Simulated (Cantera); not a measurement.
A Cantera script and what it prints.

```python
import numpy as np
import cantera as ct

gas_names = [...]  # 113 gases of nasa_gas.yaml made of C, F, H, Si
cond_names = """
    C(gr) C6H6(L) C7H8(L) C8H18(L),n-octa Si(cr) Si(L) SiC(b)
""".split()


# ... load() reads the species with a 1 bar reference pressure and builds the phases ...
atoms = {
    'c-C4F8': {'C': 4, 'F': 8},
    'Si': {'Si': 1},
    'H2': {'H': 2},
    'F2': {'F': 2},
}
top_T = {'C(gr)': 4500, 'SiC(b)': 3050}  # K; cautious upper limits of use, not melting points


# ... equilibrate(T, P, feed) seeds the gas with the atoms and calls Mixture.equilibrate('TP', solver="vcs", rtol=1e-11, max_steps=5000) ...
results = []
feed = {'c-C4F8': 1, 'Si': 0.3, 'H2': 2, 'F2': 0.025}  # mol
T = 2898.15  # K
P = 100000  # Pa
mix = equilibrate(T, P, feed)
results.append((T, P, feed, dict(zip(mix.species_names, mix.species_moles))))
x = sorted(zip(gas.X, gas.species_names), reverse=True)
print(f"T = {T:g} K  P = {P:g} Pa  gas = {mix.phase_moles(0):.4g} mol")
print("   x: " + "  ".join(f"{s} {v:.3e}" for v, s in x if v > 1e-06))
print("   condensed (mol): " + ("  ".join(f"{mix.phase(i).name} {mix.phase_moles(i):.4g}"
      for i in range(1, mix.n_phases) if mix.phase_moles(i) > 1e-12) or "none"))
```

It prints:

```
T = 2898.15 K  P = 100000 Pa  gas = 6.075 mol
   x: HF 6.580e-01  CF2 1.484e-01  F 1.209e-01  SiF4 4.839e-02  CF 1.123e-02  CF4 6.994e-03  CF3 4.485e-03  SiF3 9.946e-04  H 3.633e-04  C3 1.012e-04  C2F2 6.172e-05  C 1.858e-05  C2HF 1.593e-05  CHF3 1.380e-05  H2 1.011e-05  C2 1.008e-05  C2F4 7.161e-06  SiF2 3.261e-06  F2 2.874e-06  C2H 2.457e-06  H2F2 2.312e-06  C5 1.346e-06
   condensed (mol): C(gr) 2.957
```

Method: chemical equilibrium by Gibbs-energy minimisation in Cantera with the NASA 1993 tables (ideal gas, pure condensed phases). The feed counts by its element totals alone. The tables' values for SiF3 are old estimates; treat these amounts as uncertain. Gases not in the tables: C2F6 and larger saturated fluorocarbons.
